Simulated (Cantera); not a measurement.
Input (Python, Cantera) and output of one run.

```python
import numpy as np
import cantera as ct

gas_names = """
    H2 NO NH3 OH H VO2
""".split()
cond_names = """
    VO(s) VO(L) V2O5(s) V2O5(L) VN(s)
""".split()


def load(file, names, dense=False):
    # The tables refer to 1 bar. Condensed volumes are neglected.
    table = {s.name: s for s in ct.Species.list_from_file(file)}
    out = []
    for n in names:
        d = dict(table[n].input_data)
        d["thermo"] = dict(d["thermo"], **{"reference-pressure": 1e5})
        if dense:
            d["equation-of-state"] = {"model": "constant-volume", "density": "1e6 g/cm^3"}
        out.append(ct.Species.from_dict(d))
    return out


species = {s.name: s for s in load("nasa_gas.yaml", gas_names) + load("nasa_condensed.yaml", cond_names)}
# Each term lists the table entries of one substance; the one whose range holds T is used.
reactions = {
    '9 H2(g) + 6 NO(g) + 4 VO = 6 NH3(g) + 2 V2O5':
        [(-9, ['H2']), (-6, ['NO']), (-4, ['VO(s)', 'VO(L)']), (6, ['NH3']), (2, ['V2O5(s)', 'V2O5(L)'])],
    'VN + 3 OH(g) = 3 H(g) + VO2(g) + NO(g)':
        [(-1, ['VN(s)']), (-3, ['OH']), (3, ['H']), (1, ['VO2']), (1, ['NO'])],
}


def pick(names, T):
    return next(species[n] for n in names if species[n].thermo.min_temp <= T <= species[n].thermo.max_temp)


results = []
for label, terms in reactions.items():
    print(label)
    print("     T/K   dH/kJ  dS/(J/K)   dG/kJ   log10 K")
    for T in [773, 798, 823, 848, 873, 898, 923]:
        used = [(nu, pick(names, T)) for nu, names in terms]
        dH = sum(nu * s.thermo.h(T) for nu, s in used) / 1e6
        dS = sum(nu * s.thermo.s(T) for nu, s in used) / 1e3
        dG = dH - T * dS / 1e3
        logK = -dG * 1e6 / (ct.gas_constant * T * np.log(10))
        results.append((label, T, dH, dS, dG, logK, [s.name for _, s in used]))
        print(f"{T:8g} {dH:8.1f} {dS:8.1f} {dG:8.1f} {logK:8.2f}")
```

Output:

```
9 H2(g) + 6 NO(g) + 4 VO = 6 NH3(g) + 2 V2O5
     T/K   dH/kJ  dS/(J/K)   dG/kJ   log10 K
     773  -2233.7  -1260.7  -1259.1    85.08
     798  -2234.5  -1261.7  -1227.6    80.35
     823  -2235.2  -1262.6  -1196.1    75.91
     848  -2235.9  -1263.4  -1164.5    71.73
     873  -2236.5  -1264.2  -1132.9    67.78
     898  -2237.1  -1264.9  -1101.3    64.06
     923  -2237.7  -1265.4  -1069.7    60.53
VN + 3 OH(g) = 3 H(g) + VO2(g) + NO(g)
     T/K   dH/kJ  dS/(J/K)   dG/kJ   log10 K
     773    615.8    239.8    430.5   -29.09
     798    616.0    240.1    424.5   -27.78
     823    616.3    240.3    418.5   -26.56
     848    616.5    240.6    412.5   -25.41
     873    616.7    240.8    406.4   -24.32
     898    616.9    241.0    400.4   -23.29
     923    617.1    241.3    394.4   -22.32
```

Standard-state values (1 bar) from the NASA 1993 polynomials, evaluated with Cantera. VN, VO: taken at fixed stoichiometry. Condensed species are held in their standard states even where they would react or evaporate.
